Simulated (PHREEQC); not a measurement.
PHREEQC input (ion-association model, wateq4f.dat):

```
SOLUTION 1
  temp 25
  units mol/kgw
  pH 7 charge
  S(6) 0.0021
  Ag 0.0042
  N(5) 0.1706
  K 0.16
  Zn 0.0053
END
```

Output (species under 1e-12 mol/kgw left out):

```
Initial solution 1.

-----------------------------Solution composition------------------------------

	Elements           Molality       Moles

	Ag                4.200e-03   4.200e-03
	K                 1.600e-01   1.600e-01
	N(5)              1.706e-01   1.706e-01
	S(6)              2.100e-03   2.100e-03
	Zn                5.300e-03   5.300e-03

----------------------------Description of solution----------------------------

                                       pH  =   5.854      Charge balance
                                       pe  =   4.000
                        Activity of water  =   0.994
                 Ionic strength (mol/kgw)  =   1.803e-01
                       Mass of water (kg)  =   1.000e+00
                 Total alkalinity (eq/kg)  =   4.933e-14
                       Temperature (°C)  =  25.00
                  Electrical balance (eq)  =   2.201e-12
 Percent error, 100*(Cat-|An|)/(Cat+|An|)  =   0.00
                               Iterations  =   5
                                  Total H  = 1.110124e+02
                                  Total O  = 5.602642e+01

----------------------------Distribution of species----------------------------

                                               Log       Log       Log    mole V
   Species          Molality    Activity  Molality  Activity     Gamma  cm³/mol

   H+              1.747e-06   1.401e-06    -5.758    -5.854    -0.096      0.00
   OH-             9.935e-09   7.106e-09    -8.003    -8.148    -0.146     (0)
   H2O             5.551e+01   9.942e-01     1.744    -0.003     0.000     18.07
Ag            4.200e-03
   Ag+             3.990e-03   2.996e-03    -2.399    -2.524    -0.124     (0)
   AgNO3           1.767e-04   1.842e-04    -3.753    -3.735     0.018     (0)
   AgSO4-          3.374e-05   2.534e-05    -4.472    -4.596    -0.124     (0)
   AgOH            2.040e-09   2.127e-09    -8.690    -8.672     0.018     (0)
K             1.600e-01
   K+              1.595e-01   1.148e-01    -0.797    -0.940    -0.143     (0)
   KSO4-           4.651e-04   3.499e-04    -3.332    -3.456    -0.124     (0)
N(5)          1.706e-01
   NO3-            1.704e-01   1.199e-01    -0.768    -0.921    -0.153     (0)
   AgNO3           1.767e-04   1.842e-04    -3.753    -3.735     0.018     (0)
S(6)          2.100e-03
   SO4-2           1.428e-03   4.338e-04    -2.845    -3.363    -0.518     (0)
   KSO4-           4.651e-04   3.499e-04    -3.332    -3.456    -0.124     (0)
   ZnSO4           1.688e-04   1.760e-04    -3.773    -3.754     0.018     (0)
   AgSO4-          3.374e-05   2.534e-05    -4.472    -4.596    -0.124     (0)
   Zn(SO4)2-2      1.952e-06   6.205e-07    -5.709    -6.207    -0.498     (0)
   HSO4-           8.024e-08   5.906e-08    -7.096    -7.229    -0.133     (0)
Zn            5.300e-03
   Zn+2            5.127e-03   1.731e-03    -2.290    -2.762    -0.472     (0)
   ZnSO4           1.688e-04   1.760e-04    -3.773    -3.754     0.018     (0)
   Zn(SO4)2-2      1.952e-06   6.205e-07    -5.709    -6.207    -0.498     (0)
   ZnOH+           1.794e-06   1.347e-06    -5.746    -5.871    -0.124     (0)
   Zn(OH)2         1.053e-08   1.098e-08    -7.977    -7.959     0.018     (0)

------------------------------Saturation indices-------------------------------

  Phase               SI** log IAP   log K(298 K,   1 atm)

  Ag2O             -5.92      6.66   12.58  Ag2O
  AgMetal           6.99     -6.52  -13.51  Ag
  Bianchite        -4.37     -6.14   -1.76  ZnSO4:6H2O
  Goslarite        -4.18     -6.14   -1.96  ZnSO4:7H2O
  H2(g)           -19.71    -22.86   -3.15  H2
  H2O(g)           -1.51     -0.00    1.51  H2O
  O2(g)           -43.78    -46.67   -2.89  O2
  Zincite(c)       -2.20      8.94   11.14  ZnO
  Zincosite        -9.13     -6.12    3.01  ZnSO4
  Zn(NO3)2:6H2O    -8.06     -4.62    3.44  Zn(NO3)2:6H2O
  Zn(OH)2-a        -3.51      8.94   12.45  Zn(OH)2
  Zn(OH)2-b        -2.81      8.94   11.75  Zn(OH)2
  Zn(OH)2-c        -3.26      8.94   12.20  Zn(OH)2
  Zn(OH)2-e        -2.56      8.94   11.50  Zn(OH)2
  Zn(OH)2-g        -2.77      8.94   11.71  Zn(OH)2
  Zn2(OH)2SO4      -4.68      2.82    7.50  Zn2(OH)2SO4
  Zn3O(SO4)2      -22.33     -3.31   19.02  ZnO:2ZnSO4
  Zn4(OH)6SO4      -7.70     20.70   28.40  Zn4(OH)6SO4
  ZnMetal         -36.52    -10.76   25.76  Zn
  ZnO(a)           -2.37      8.94   11.31  ZnO
  ZnSO4:H2O        -5.56     -6.13   -0.57  ZnSO4:H2O

**For a gas, SI = log10(fugacity). Fugacity = pressure * phi / 1 atm.
  For ideal gases, phi = 1.
```

Precipitation was switched off in this run. Rows of some solids may be left out of the saturation table. The pe isn't typed and stays at its default of 4, so the indices of metals, sulfur and redox gases mean little.
